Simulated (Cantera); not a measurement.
Feed: 1 mol CHF₃, 0.011 mol CH₄, 0.024 mol Si, at 3150 °C and 100000 Pa.

These are equilibrium values from Cantera (NASA tables, ideal gas, pure condensed phases), not measurements of a reactor. Candidate condensed phases: C, C₆H₆, C₇H₈, C₈H₁₈, Si, SiC; 113 gas species. The tables' values for SiF₃, SiF₂ are old estimates; treat these amounts as uncertain. Gases not in the tables: C₂F₆ and larger saturated fluorocarbons. Equilibrium is a limit: real reactors are often held back by kinetics, nucleation or transport.

Base state: HF 0.390, F 0.361, CF₂ 0.126, CF 0.0893, C₃ 0.0159, SiF₄ 0.00678, H 0.00319, SiF₃ 0.00217 (mole fractions); condensed: C(graphite).

Q: What changes in the equilibrium state with this change: CHF₃ replaced by c-C₄F₈?

A: 
| species | before | after |
|---|---|---|
| F | 0.361 | 0.544 |
| CF₂ | 0.126 | 0.285 |
| CF | 0.0893 | 0.135 |
| HF | 0.390 | 0.00703 |
| C₃ | 0.0159 | 0.0159 |
| SiF₄ | 0.00678 | 0.00317 |
| H₂ | 4.18e-5 | 6.01e-9 |
| H | 0.00319 | 3.83e-5 |
| C₂H | 0.000169 | 2.02e-6 |
| C(graphite), mol | 0.280 | 1.01 |
The feed counts by its element totals alone.
